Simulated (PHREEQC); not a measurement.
0.57 g of hydrous ferric oxide (600 m²/g; 0.2 weak and 0.005 strong sites per Fe, Dzombak-Morel constants, diffuse double layer) in 1 kg of water with 0.3 mol/kgw of an inert sodium salt and 6.9e-06 mol/kgw ZnSO4, at 25 °C; the pH is set by adding NaOH or the inert anion's acid. O2 is buffered at 0.21 atm. The system is closed to CO2. No solid was allowed to form.

Base run: PHREEQC, ion-association model, wateq4f.dat. Each further column changes one thing. The table gives Zn sorbed (%).

| pH | base | no electrostatic term (-no_edl) | background salt from 0.3 to 0.03 mol/kgw | oxide from 0.57 to 2.8 g/kgw | 0.00037 mol/kgw CdCl2 added |
|---|---|---|---|---|---|
| 4 | 0.0 | 0.0 | 0.1 | 0.2 | 0.0 |
| 4.67 | 0.9 | 1.0 | 1.1 | … | … |
| 5.33 | 12.0 | 17.5 | 13.0 | 40.2 | 8.8 |
| 6 | 64.7 | … | 66.5 | 90.8 | … |
| 6.67 | 96.0 | 98.6 | 96.7 | 99.3 | 58.7 |
| 7.33 | 99.7 | 99.9 | 99.8 | 99.9 | 90.8 |
| 8 | 100.0 | 100.0 | 100.0 | 100.0 | 98.5 |
| 8.67 | 100.0 | 100.0 | 100.0 | 100.0 | 99.7 |
| 9.33 | 100.0 | 100.0 | 100.0 | 100.0 | 99.7 |
| 10 | 100.0 | 99.4 | 100.0 | 100.0 | 99.4 |
| 10.67 | 100.0 | 88.0 | 100.0 | 100.0 | 97.4 |
| 11.33 | 99.9 | 19.7 | 100.0 | 100.0 | 75.0 |
| 12 | 96.5 | 0.3 | 99.8 | 99.4 | … |

Q: Complete the blanks.

A: 
- 4.67, oxide from 0.57 to 2.8 g/kgw: 4.1
- 4.67, 0.00037 mol/kgw CdCl2 added: 0.8
- 6, no electrostatic term (-no_edl): 79.5
- 6, 0.00037 mol/kgw CdCl2 added: 25.7
- 12, 0.00037 mol/kgw CdCl2 added: 5.7

 In at least one series the solution becomes supersaturated in solids that the run did not let form, among them Cd(OH)2.
